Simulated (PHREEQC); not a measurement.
Part of a PHREEQC output (ion-association model, phreeqc.dat) (species under 1e-09 mol/kgw left out):

```
Initial solution 1.

-----------------------------Solution composition------------------------------

	Elements           Molality       Moles

	Cl                2.600e-01   2.600e-01
	Fe(2)             2.100e-01   2.100e-01
	Mg                2.300e-01   2.300e-01
	Na                1.880e-04   1.880e-04
	S(6)              4.401e-01   4.401e-01

----------------------------Description of solution----------------------------

                                       pH  =   1.183      Charge balance
                                       pe  =   4.000
    Specific Conductance (µS/cm,  25°C)  = 53418
                        Density (g/cm³)  =   1.05628
                               Volume (L)  =   1.01212
                        Activity of water  =   0.983
                 Ionic strength (mol/kgw)  =   9.289e-01
                       Mass of water (kg)  =   1.000e+00
                 Total alkalinity (eq/kg)  =  -2.600e-01
                       Temperature (°C)  =  25.00
                  Electrical balance (eq)  =   2.240e-13
 Percent error, 100*(Cat-|An|)/(Cat+|An|)  =   0.00
                               Iterations  =  11
                                  Total H  = 1.112724e+02
                                  Total O  = 5.726659e+01

----------------------------Distribution of species----------------------------

                                               Log       Log       Log    mole V
   Species          Molality    Activity  Molality  Activity     Gamma  cm³/mol

   H+              8.800e-02   6.558e-02    -1.056    -1.183    -0.128      0.00
   H2O             5.551e+01   9.827e-01     1.744    -0.008     0.000     18.07
Cl            2.600e-01
   Cl-             2.536e-01   1.553e-01    -0.596    -0.809    -0.213     18.91
   FeCl+           6.407e-03   4.994e-03    -2.193    -2.302    -0.108     (0)
Fe(2)         2.100e-01
   Fe+2            1.110e-01   2.330e-02    -0.955    -1.633    -0.678    -20.51
   FeSO4           5.495e-02   6.805e-02    -1.260    -1.167     0.093     18.97
   FeHSO4+         3.763e-02   2.933e-02    -1.424    -1.533    -0.108     (0)
   FeCl+           6.407e-03   4.994e-03    -2.193    -2.302    -0.108     (0)
Mg            2.300e-01
   Mg+2            1.201e-01   3.533e-02    -0.920    -1.452    -0.531    -20.23
   MgSO4           1.099e-01   1.361e-01    -0.959    -0.866     0.093      5.84
Na            1.880e-04
   Na+             1.723e-04   1.253e-04    -3.764    -3.902    -0.138     -0.35
   NaSO4-          1.567e-05   1.032e-05    -4.805    -4.986    -0.181     22.63
S(6)          4.401e-01
   HSO4-           1.344e-01   1.047e-01    -0.872    -0.980    -0.108     41.08
   MgSO4           1.099e-01   1.361e-01    -0.959    -0.866     0.093      5.84
   SO4-2           1.033e-01   1.643e-02    -0.986    -1.784    -0.798     18.03
   FeSO4           5.495e-02   6.805e-02    -1.260    -1.167     0.093     18.97
   FeHSO4+         3.763e-02   2.933e-02    -1.424    -1.533    -0.108     (0)
   NaSO4-          1.567e-05   1.032e-05    -4.805    -4.986    -0.181     22.63

------------------------------Saturation indices-------------------------------

  Phase               SI** log IAP   log K(298 K,   1 atm)

  H2(g)           -10.42    -13.52   -3.10  H2
  H2O(g)           -1.51     -0.01    1.50  H2O
  Halite           -6.28     -4.71    1.57  NaCl
  Melanterite      -1.26     -3.47   -2.21  FeSO4:7H2O
  O2(g)           -62.47    -65.36   -2.89  O2

**For a gas, SI = log10(fugacity). Fugacity = pressure * phi / 1 atm.
  For ideal gases, phi = 1.
```

**Question.** What share of the Mg does its main species hold, and what mean charge does dissolved Mg carry?

**Answer.** Mg+2 holds 52 % of the Mg; over all its species the charge per Mg is 1.04.

No solid was allowed to form. Ionic strength above about 0.7 mol/kgw puts this run outside the model's range. Rows of some solids may be left out of the saturation table. The pe isn't typed and stays at its default of 4, so the indices of metals, sulfur and redox gases mean little. The printed conductance leaves out ions that have no diffusion coefficient in the database.
